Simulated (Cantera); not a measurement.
Charge: 1 mol CF₄, 0.13 mol Si, held at 2350 °C and 100000 Pa.

Method: chemical equilibrium by Gibbs-energy minimisation in Cantera with the NASA 1993 tables (ideal gas, pure condensed phases). Candidate condensed phases: C, Si, SiC; 23 gas species. The tables' values for SiF₃, C₂F₄ are old estimates; treat these amounts as uncertain. Gases not in the tables: C₂F₆ and larger saturated fluorocarbons. Kinetics and transport are ignored.

Base state: CF₄ 0.509, CF₂ 0.241, F 0.113, SiF₄ 0.102, CF₃ 0.0334, CF 0.00199, SiF₃ 0.000161, C₂F₄ 5.91e-5 (mole fractions); condensed: gas only.

Q: What changes in the equilibrium state with this change: temperature from 2350 °C to 1102 °C?

A: 
```
species             before    after
----------------  --------  -------
CF₄                  0.509    0.870
SiF₄                 0.102    0.130
CF₃                 0.0334  5.40e-6
CF₂                  0.241  5.19e-6
F                    0.113  1.90e-7
CF                 0.00199    <1e-9
SiF₃              0.000161  1.26e-9
C₂F₄               5.91e-5  2.68e-9
C₂F₂               1.50e-5    <1e-9
C(graphite), mol         0    0.130
```

Q: What changes in the equilibrium state with this change: CF₄ replaced by C₂F₆?

A: 
```csv
species,before,after
CF₄,0.509,0.442
CF₂,0.241,0.366
F,0.113,0.0855
SiF₄,0.102,0.0640
CF₃,0.0334,0.0383
C₂F₂,1.50e-5,6.04e-5
C₂F₄,5.91e-5,0.000136
CF,0.00199,0.00400
"C(graphite), mol",0,0.277
```
The feed counts by its element totals alone. The tables' values for C₂F₄, SiF₃ are old estimates; treat these amounts as uncertain.

Q: What changes in the equilibrium state with this change: pressure from 100000 Pa to 11000 Pa?

A: 
```csv
species,before,after
F,0.113,0.447
CF₂,0.241,0.331
CF₄,0.509,0.132
CF₃,0.0334,0.0199
SiF₄,0.102,0.0634
C₂F₄,5.91e-5,1.23e-5
CF,0.00199,0.00630
SiF₃,0.000161,0.000230
C₂F₂,1.50e-5,1.65e-5
```
